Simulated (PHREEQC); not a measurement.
Part of a PHREEQC output (ion-association model, wateq4f.dat) (species under 1e-09 mol/kgw left out):

```
Initial solution 1.

-----------------------------Solution composition------------------------------

	Elements           Molality       Moles

	K                 2.300e-02   2.300e-02
	Si                2.000e-06   2.000e-06

----------------------------Description of solution----------------------------

                                       pH  =  12.296      Charge balance
                                       pe  =   4.000
                        Activity of water  =   0.999
                 Ionic strength (mol/kgw)  =   2.300e-02
                       Mass of water (kg)  =   1.000e+00
                 Total alkalinity (eq/kg)  =   2.300e-02
                       Temperature (°C)  =  25.00
                  Electrical balance (eq)  =   4.857e-17
 Percent error, 100*(Cat-|An|)/(Cat+|An|)  =   0.00
                               Iterations  =  10
                                  Total H  = 1.110354e+02
                                  Total O  = 5.552922e+01

----------------------------Distribution of species----------------------------

                                               Log       Log       Log    mole V
   Species          Molality    Activity  Molality  Activity     Gamma  cm³/mol

   OH-             2.300e-02   1.976e-02    -1.638    -1.704    -0.066     (0)
   H2O             5.551e+01   9.992e-01     1.744    -0.000     0.000     18.07
K             2.300e-02
   K+              2.300e-02   1.978e-02    -1.638    -1.704    -0.066     (0)
Si            2.000e-06
   H3SiO4-         1.658e-06   1.429e-06    -5.780    -5.845    -0.064     (0)
   H2SiO4-2        3.368e-07   1.921e-07    -6.473    -6.716    -0.244     (0)
   H4SiO4          4.881e-09   4.907e-09    -8.311    -8.309     0.002     (0)

------------------------------Saturation indices-------------------------------

  Phase               SI** log IAP   log K(298 K,   1 atm)

  Chalcedony       -4.76     -8.31   -3.55  SiO2
  Cristobalite     -4.72     -8.31   -3.59  SiO2
  H2(g)           -32.59    -35.74   -3.15  H2
  H2O(g)           -1.51     -0.00    1.51  H2O
  O2(g)           -18.01    -20.90   -2.89  O2
  Quartz           -4.33     -8.31   -3.98  SiO2
  Silicagel        -5.29     -8.31   -3.02  SiO2
  SiO2(a)          -5.60     -8.31   -2.71  SiO2

**For a gas, SI = log10(fugacity). Fugacity = pressure * phi / 1 atm.
  For ideal gases, phi = 1.
```

Problem. What share of the Si does its main species hold, and what mean charge does dissolved Si carry?

Solution. H3SiO4- holds 83 % of the Si; over all its species the charge per Si is -1.17.

No solid was allowed to form. Species that the database lacks are ignored. Rows of some solids may be left out of the saturation table. The pe isn't typed and stays at its default of 4, so the indices of metals, sulfur and redox gases mean little.
